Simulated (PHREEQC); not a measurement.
PHREEQC input (Pitzer model, pitzer.dat):

```
SOLUTION 1
  temp 20
  units mol/kgw
  pH 7 charge
  S(6) 0.46
END
```

Output:

```
Initial solution 1.

-----------------------------Solution composition------------------------------

	Elements           Molality       Moles

	S(6)              4.600e-01   4.600e-01

----------------------------Description of solution----------------------------

                                       pH  =   0.332      Charge balance
                                       pe  =   4.000
    Specific Conductance (µS/cm,  20°C)  = 138647
                        Density (g/cm³)  =   1.02672
                               Volume (L)  =   1.01791
                        Activity of water  =   0.983
                 Ionic strength (mol/kgw)  =   6.841e-01
                       Mass of water (kg)  =   1.000e+00
                 Total alkalinity (eq/kg)  =  -9.200e-01
                       Temperature (°C)  =  20.00
                  Electrical balance (eq)  =   4.805e-10
 Percent error, 100*(Cat-|An|)/(Cat+|An|)  =   0.00
                               Iterations  =  20
                         Gamma iterations  =   5
                      Osmotic coefficient  =   0.90613
                         Density of water  =   0.99820
                                  Total H  = 1.119324e+02
                                  Total O  = 5.734622e+01

----------------------------Distribution of species----------------------------

                                                    MacInnes  MacInnes
                                MacInnes       Log       Log       Log    mole V
   Species          Molality    Activity  Molality  Activity     Gamma  cm³/mol

   H+              5.720e-01   4.654e-01    -0.243    -0.332    -0.090      0.00
   OH-             3.222e-14   1.446e-14   -13.492   -13.840    -0.348     -2.87
   H2O             5.551e+01   9.833e-01     1.744    -0.007     0.000     18.05
S(6)          4.600e-01
   HSO4-           3.480e-01   2.494e-01    -0.458    -0.603    -0.145     40.58
   SO4-2           1.120e-01   6.455e-03    -0.951    -2.190    -1.239     17.81

------------------------------Saturation indices-------------------------------

  Phase               SI** log IAP   log K(293 K,   1 atm)

  H2O(g)           -1.64     -0.01    1.63  H2O

**For a gas, SI = log10(fugacity). Fugacity = pressure * phi / 1 atm.
  For ideal gases, phi = 1.
```

This is a speciation only: nothing precipitates in the calculation. Species that the database lacks are ignored. Rows of some solids may be left out of the saturation table. The pe isn't typed and stays at its default of 4, so the indices of metals, sulfur and redox gases mean little.
